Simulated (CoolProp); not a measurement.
Vapour-liquid equilibrium of R125 (1) + CF3OCH3 (HFE-143m) (2) at 0.913 MPa; x and y are mole fractions of (1).

Values from CoolProp's multi-fluid Helmholtz-energy mixture model, Lemmon 2005 and Akasaka 2012; pair parameters Bell 2016.

```tsv
x	bubble temperature (°C)	y at the bubble point	dew temperature at overall composition x (°C)	liquid density (mol/L)
0.05	(withheld)	0.087	40.7	10.35
0.125	36.9	0.208	38.9	10.40
0.2	(withheld)	0.318	37.1	(withheld)
0.275	31.4	(withheld)	35.2	10.48
0.35	28.7	(withheld)	33.3	10.52
0.425	26.2	0.591	31.2	10.54
0.5	23.7	0.665	29.0	10.57
0.575	21.4	(withheld)	26.7	(withheld)
0.65	19.2	0.790	24.2	10.60
0.725	17.1	0.844	21.6	10.60
0.8	15.1	0.892	18.8	10.61
0.875	13.2	0.936	15.8	10.60
0.95	11.3	0.975	(withheld)	10.59
```

Problem. What belongs in the gaps?

Solution. 
- 0.05, bubble temperature (°C): 39.8
- 0.2, bubble temperature (°C): 34.1
- 0.2, liquid density (mol/L): 10.44
- 0.275, y at the bubble point: 0.419
- 0.35, y at the bubble point: 0.510
- 0.575, y at the bubble point: 0.731
- 0.575, liquid density (mol/L): 10.58
- 0.95, dew temperature at overall composition x (°C): 12.5

No azeotrope shows between x = 0.05 and 0.95.

The pair parameters rest on a limited set of measurements; away from them the model extrapolates.
